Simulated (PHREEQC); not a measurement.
Part of a PHREEQC output (ion-association model, wateq4f.dat) (species under 1e-09 mol/kgw left out):

```
Initial solution 1.

-----------------------------Solution composition------------------------------

	Elements           Molality       Moles

	Cl                9.100e-03   9.100e-03
	Li                9.100e-03   9.100e-03
	Na                3.920e-03   3.920e-03
	S(6)              3.060e-03   3.060e-03

----------------------------Description of solution----------------------------

                                       pH  =   2.770      Charge balance
                                       pe  =   4.000
                        Activity of water  =   1.000
                 Ionic strength (mol/kgw)  =   1.749e-02
                       Mass of water (kg)  =   1.000e+00
                 Total alkalinity (eq/kg)  =  -2.200e-03
                       Temperature (°C)  =  25.00
                  Electrical balance (eq)  =   3.554e-12
 Percent error, 100*(Cat-|An|)/(Cat+|An|)  =   0.00
                               Iterations  =   6
                                  Total H  = 1.110146e+02
                                  Total O  = 5.551846e+01

----------------------------Distribution of species----------------------------

                                               Log       Log       Log    mole V
   Species          Molality    Activity  Molality  Activity     Gamma  cm³/mol

   H+              1.900e-03   1.699e-03    -2.721    -2.770    -0.048      0.00
   H2O             5.551e+01   9.995e-01     1.744    -0.000     0.000     18.07
Cl            9.100e-03
   Cl-             9.100e-03   7.957e-03    -2.041    -2.099    -0.058     (0)
Li            9.100e-03
   Li+             9.037e-03   7.989e-03    -2.044    -2.097    -0.054     (0)
   LiSO4-          6.329e-05   5.570e-05    -4.199    -4.254    -0.055     (0)
Na            3.920e-03
   Na+             3.889e-03   3.417e-03    -2.410    -2.466    -0.056     (0)
   NaSO4-          3.102e-05   2.736e-05    -4.508    -4.563    -0.055     (0)
S(6)          3.060e-03
   SO4-2           2.665e-03   1.597e-03    -2.574    -2.797    -0.222     (0)
   HSO4-           3.004e-04   2.638e-04    -3.522    -3.579    -0.056     (0)
   LiSO4-          6.329e-05   5.570e-05    -4.199    -4.254    -0.055     (0)
   NaSO4-          3.102e-05   2.736e-05    -4.508    -4.563    -0.055     (0)

------------------------------Saturation indices-------------------------------

  Phase               SI** log IAP   log K(298 K,   1 atm)

  H2(g)           -13.54    -16.69   -3.15  H2
  H2O(g)           -1.51     -0.00    1.51  H2O
  Halite           -6.15     -4.57    1.58  NaCl
  Mirabilite       -6.62     -7.73   -1.11  Na2SO4:10H2O
  O2(g)           -56.11    -59.00   -2.89  O2
  Thenardite       -7.55     -7.73   -0.18  Na2SO4

**For a gas, SI = log10(fugacity). Fugacity = pressure * phi / 1 atm.
  For ideal gases, phi = 1.
```

Task: What share of the S does its main species hold, and what mean charge does dissolved S carry?

Result: SO4-2 holds 87 % of the S; over all its species the charge per S is -1.87.

This is a speciation only: nothing precipitates in the calculation. Rows of some solids may be left out of the saturation table. The pe isn't typed and stays at its default of 4, so the indices of metals, sulfur and redox gases mean little.
